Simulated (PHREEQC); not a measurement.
A made-up water analysis in mg/L, 13 °C, pH 2.92, pe 11.1: Na 256; K 21.7; Ca 170; Mg 115; Cl 176; S(6) as SO4 1300; Sr 35.8; Li 0.593.

Cl is adjusted to close the charge balance.
Valence states are taken as typed.

Computed with PHREEQC (ion-association model, wateq4f.dat).

Question: Give the saturation index SI = log(IAP/K) of Epsomite (MgSO4:7H2O), Gypsum (CaSO4:2H2O), Celestite (SrSO4), Mirabilite (Na2SO4:10H2O), Halite (NaCl), before anything precipitates. Which could form?

Answer: Epsomite -2.86; Gypsum -0.55; Celestite +0.48; Mirabilite -4.70; Halite -5.94. Supersaturated: Celestite. (pH 2.92.)

At this temperature some constants are extrapolated from 25 °C, and those without enthalpy data are left unchanged.

A positive SI says that a solid can form, not how fast.
